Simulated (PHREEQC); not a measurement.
Part of a PHREEQC output (ion-association model, phreeqc.dat) (species under 1e-09 mol/kgw left out):

```
Initial solution 1.

-----------------------------Solution composition------------------------------

	Elements           Molality       Moles

	Cl                1.000e-03   1.000e-03
	K                 2.400e-01   2.400e-01
	Na                1.000e-03   1.000e-03
	P                 5.100e-01   5.100e-01
	Tma               5.600e-03   5.600e-03

----------------------------Description of solution----------------------------

                                       pH  =   2.258      Charge balance
                                       pe  =   4.000
    Specific Conductance (µS/cm,  90°C)  = 59768
                        Density (g/cm³)  =   1.00028
                               Volume (L)  =   1.05930
                        Activity of water  =   0.987
                 Ionic strength (mol/kgw)  =   2.538e-01
                       Mass of water (kg)  =   1.000e+00
                 Total alkalinity (eq/kg)  =  -2.644e-01
                       Temperature (°C)  =  90.00
                  Electrical balance (eq)  =  -9.891e-10
 Percent error, 100*(Cat-|An|)/(Cat+|An|)  =  -0.00
                               Iterations  =  11
                                  Total H  = 1.122968e+02
                                  Total O  = 5.754622e+01

----------------------------Distribution of species----------------------------

                                               Log       Log       Log    mole V
   Species          Molality    Activity  Molality  Activity     Gamma  cm³/mol

   H+              7.206e-03   5.517e-03    -2.142    -2.258    -0.116      0.00
   H2O             5.551e+01   9.870e-01     1.744    -0.006     0.000     18.66
Cl            1.000e-03
   Cl-             1.000e-03   6.646e-04    -3.000    -3.177    -0.177     17.63
K             2.400e-01
   K+              2.400e-01   1.584e-01    -0.620    -0.800    -0.180     10.55
   KHPO4-          1.185e-06   8.328e-07    -5.926    -6.079    -0.153     36.24
Na            1.000e-03
   Na+             1.000e-03   7.036e-04    -3.000    -3.153    -0.153      0.78
   NaHPO4-         5.263e-09   3.699e-09    -8.279    -8.432    -0.153     66.55
P             5.100e-01
   H3PO4           2.572e-01   2.727e-01    -0.590    -0.564     0.025     49.23
   H2PO4-          2.528e-01   1.777e-01    -0.597    -0.750    -0.153     32.21
   HPO4-2          1.164e-05   2.697e-06    -4.934    -5.569    -0.635      4.85
   KHPO4-          1.185e-06   8.328e-07    -5.926    -6.079    -0.153     36.24
   NaHPO4-         5.263e-09   3.699e-09    -8.279    -8.432    -0.153     66.55
Tma           5.600e-03
   Tma+            5.600e-03   3.744e-03    -2.252    -2.427    -0.175     (0)

------------------------------Saturation indices-------------------------------

  Phase               SI** log IAP   log K(363 K,   1 atm)

  H2(g)           -12.78    -15.90   -3.12  H2
  H2O(g)           -0.17     -0.01    0.16  H2O
  Halite           -7.94     -6.33    1.61  NaCl
  O2(g)           -40.26    -43.37   -3.11  O2
  Sylvite          -5.14     -3.98    1.17  KCl

**For a gas, SI = log10(fugacity). Fugacity = pressure * phi / 1 atm.
  For ideal gases, phi = 1.
```

Q: What share of the P does its main species hold, and what mean charge does dissolved P carry?

A: H3PO4 holds 50 % of the P; over all its species the charge per P is -0.50.

This is a speciation only: nothing precipitates in the calculation. (CH3)4N+ isn't in the database: it is added as a free cation with an ion size of 4 Å. Away from 25 °C the constants follow the database's enthalpies or fits; those with neither stay at their 25 °C values. Rows of some solids may be left out of the saturation table. The pe isn't typed and stays at its default of 4, so the indices of metals, sulfur and redox gases mean little. Solids whose constants lack an enthalpy keep their 25 °C log K in the table.
